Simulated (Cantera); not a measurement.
Input (Python, Cantera) and output of one run.

```python
import numpy as np
import cantera as ct

gas_names = """
    NH3 N2 H2O
""".split()
cond_names = """
    Nb2O5(s) Nb2O5(L) NbO(s) NbO(L)
""".split()


def load(file, names, dense=False):
    # The tables refer to 1 bar. Condensed volumes are neglected.
    table = {s.name: s for s in ct.Species.list_from_file(file)}
    out = []
    for n in names:
        d = dict(table[n].input_data)
        d["thermo"] = dict(d["thermo"], **{"reference-pressure": 1e5})
        if dense:
            d["equation-of-state"] = {"model": "constant-volume", "density": "1e6 g/cm^3"}
        out.append(ct.Species.from_dict(d))
    return out


species = {s.name: s for s in load("nasa_gas.yaml", gas_names) + load("nasa_condensed.yaml", cond_names)}
# Each term lists the table entries of one substance; the one whose range holds T is used.
reactions = {
    'Nb2O5 + 2 NH3(g) = 2 NbO + N2(g) + 3 H2O(g)':
        [(-1, ['Nb2O5(s)', 'Nb2O5(L)']), (-2, ['NH3']), (2, ['NbO(s)', 'NbO(L)']), (1, ['N2']), (3, ['H2O'])],
}


def pick(names, T):
    return next(species[n] for n in names if species[n].thermo.min_temp <= T <= species[n].thermo.max_temp)


results = []
for label, terms in reactions.items():
    print(label)
    print("     T/K   dH/kJ  dS/(J/K)   dG/kJ   log10 K")
    for T in [300, 623, 648, 673, 698, 723]:
        used = [(nu, pick(names, T)) for nu, names in terms]
        dH = sum(nu * s.thermo.h(T) for nu, s in used) / 1e6
        dS = sum(nu * s.thermo.s(T) for nu, s in used) / 1e3
        dG = dH - T * dS / 1e3
        logK = -dG * 1e6 / (ct.gas_constant * T * np.log(10))
        results.append((label, T, dH, dS, dG, logK, [s.name for _, s in used]))
        print(f"{T:8g} {dH:8.1f} {dS:8.1f} {dG:8.1f} {logK:8.2f}")
```

Output:

```
Nb2O5 + 2 NH3(g) = 2 NbO + N2(g) + 3 H2O(g)
     T/K   dH/kJ  dS/(J/K)   dG/kJ   log10 K
     300    426.7    327.3    328.5   -57.19
     623    424.4    323.5    222.9   -18.69
     648    423.9    322.7    214.8   -17.31
     673    423.4    321.9    206.7   -16.05
     698    422.9    321.1    198.7   -14.87
     723    422.3    320.3    190.7   -13.78
```

Source: NASA polynomial tables (part measured, part estimated), evaluated in Cantera. NbO: taken at fixed stoichiometry. Condensed species are held in their standard states even where they would react or evaporate.
